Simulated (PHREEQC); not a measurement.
0.75 mol of Quartz (SiO2) reacts with 1 kg of water at 80 °C by the database's rate law, with 6.1 m² per mol, salt factor 1. Oxygen is held at 0.21 atm. The system is closed to CO2. No other solid was allowed to form.

Equilibrium calculation in PHREEQC: ion-association model, phreeqc.dat.

```csv
time (s),pH,dissolved Si (mol/kgw),SI of Quartz
60000,6.29,1.59e-6,-2.50
95100,6.29,2.52e-6,-2.30
151000,6.29,3.99e-6,-2.10
239000,6.29,6.30e-6,-1.90
600000,6.29,1.57e-5,-1.51
951000,6.28,2.46e-5,-1.31
1510000,6.28,3.85e-5,-1.12
2390000,6.27,5.96e-5,-0.93
3790000,6.25,9.12e-5,-0.74
6000000,6.24,0.000137,-0.57
1.51e7,6.19,0.000277,-0.26
2.39e7,6.16,0.000361,-0.15
3.79e7,6.15,0.000436,-0.06
6.00e7,6.13,0.000484,-0.02
```

Away from 25 °C the constants follow the database's enthalpies or fits; those with neither stay at their 25 °C values.
